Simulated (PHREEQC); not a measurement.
PHREEQC input (ion-association model, wateq4f.dat):

```
SOLUTION 1
  temp 60
  units mol/kgw
  pH 7 charge
  Cl 0.00015
  Pb 7.5e-05
  Br 0.21
  K 0.21
  N(5) 0.00148
  Cu(2) 0.00074
END
```

Output (species under 1e-08 mol/kgw left out):

```
Initial solution 1.

-----------------------------Solution composition------------------------------

	Elements           Molality       Moles

	Br                2.100e-01   2.100e-01
	Cl                1.500e-04   1.500e-04
	Cu(2)             7.400e-04   7.400e-04
	K                 2.100e-01   2.100e-01
	N(5)              1.480e-03   1.480e-03
	Pb                7.500e-05   7.500e-05

----------------------------Description of solution----------------------------

                                       pH  =   5.183      Charge balance
                                       pe  =   4.000
                        Activity of water  =   0.993
                 Ionic strength (mol/kgw)  =   2.123e-01
                       Mass of water (kg)  =   1.000e+00
                 Total alkalinity (eq/kg)  =   4.077e-16
                       Temperature (°C)  =  60.00
                  Electrical balance (eq)  =   7.060e-16
 Percent error, 100*(Cat-|An|)/(Cat+|An|)  =   0.00
                               Iterations  =   7
                                  Total H  = 1.110125e+02
                                  Total O  = 5.551067e+01

----------------------------Distribution of species----------------------------

                                               Log       Log       Log    mole V
   Species          Molality    Activity  Molality  Activity     Gamma  cm³/mol

   H+              8.369e-06   6.566e-06    -5.077    -5.183    -0.105      0.00
   OH-             2.045e-08   1.404e-08    -7.689    -7.853    -0.163     (0)
   H2O             5.551e+01   9.928e-01     1.744    -0.003     0.000     18.32
Br            2.100e-01
   Br-             2.099e-01   1.530e-01    -0.678    -0.815    -0.137     (0)
   PbBr+           6.231e-05   4.541e-05    -4.205    -4.343    -0.137     (0)
   PbBr2           1.857e-06   1.950e-06    -5.731    -5.710     0.021     (0)
Cl            1.500e-04
   Cl-             1.496e-04   1.034e-04    -3.825    -3.985    -0.160     (0)
   CuCl+           4.052e-07   2.832e-07    -6.392    -6.548    -0.156     (0)
   PbCl+           3.715e-08   2.707e-08    -7.430    -7.567    -0.137     (0)
Cu(2)         7.400e-04
   Cu+2            7.314e-04   2.195e-04    -3.136    -3.659    -0.523     (0)
   Cu2(OH)2+2      3.831e-06   1.080e-06    -5.417    -5.966    -0.550     (0)
   CuOH+           4.749e-07   3.319e-07    -6.323    -6.479    -0.156     (0)
   CuCl+           4.052e-07   2.832e-07    -6.392    -6.548    -0.156     (0)
   Cu(OH)2         9.984e-08   1.048e-07    -7.001    -6.979     0.021     (0)
K             2.100e-01
   K+              2.100e-01   1.452e-01    -0.678    -0.838    -0.160     (0)
N(5)          1.480e-03
   NO3-            1.480e-03   9.959e-04    -2.830    -3.002    -0.172     (0)
   PbNO3+          6.114e-08   4.456e-08    -7.214    -7.351    -0.137     (0)
Pb            7.500e-05
   PbBr+           6.231e-05   4.541e-05    -4.205    -4.343    -0.137     (0)
   Pb+2            1.072e-05   3.025e-06    -4.970    -5.519    -0.550     (0)
   PbBr2           1.857e-06   1.950e-06    -5.731    -5.710     0.021     (0)
   PbNO3+          6.114e-08   4.456e-08    -7.214    -7.351    -0.137     (0)
   PbCl+           3.715e-08   2.707e-08    -7.430    -7.567    -0.137     (0)
   PbOH+           1.224e-08   8.918e-09    -7.912    -8.050    -0.137     (0)

------------------------------Saturation indices-------------------------------

  Phase               SI** log IAP   log K(333 K,   1 atm)

  Atacamite        -1.66      4.24    5.90  Cu2(OH)3Cl
  Cotunnite        -9.15    -13.49   -4.34  PbCl2
  Cu(OH)2          -0.77      6.70    7.47  Cu(OH)2
  Cu2(OH)3NO3      -2.68      5.22    7.90  Cu2(OH)3NO3
  H2(g)           -18.37    -21.65   -3.29  H2
  H2O(g)           -0.70     -0.00    0.70  H2O
  Litharge         -6.62      4.84   11.46  PbO
  Massicot         -6.77      4.84   11.62  PbO
  Melanothallite  -14.41    -11.63    2.78  CuCl2
  Minium          -32.89     32.89   65.78  Pb3O4
  O2(g)           -35.91    -38.98   -3.06  O2
  Pb(OH)2          -2.23      4.84    7.07  Pb(OH)2
  Pb2O(OH)2       -16.52      9.68   26.20  PbO:Pb(OH)2
  Pb2O3           -32.99     28.05   61.04  Pb2O3
  PbMetal         -17.82    -13.52    4.30  Pb
  PbO:0.3H2O       -8.14      4.84   12.98  PbO:0.33H2O
  Plattnerite     -20.65     23.21   43.85  PbO2
  Tenorite          0.26      6.70    6.45  CuO

**For a gas, SI = log10(fugacity). Fugacity = pressure * phi / 1 atm.
  For ideal gases, phi = 1.
```

This is a speciation only: nothing precipitates in the calculation. The solution is supersaturated, for example in Tenorite (slow to form), so a real one may precipitate; this is no full list. At this temperature some constants are extrapolated from 25 °C, and those without enthalpy data are left unchanged. Rows of some solids may be left out of the saturation table. The pe isn't typed and stays at its default of 4, so the indices of metals, sulfur and redox gases mean little. Solids whose constants lack an enthalpy keep their 25 °C log K in the table.
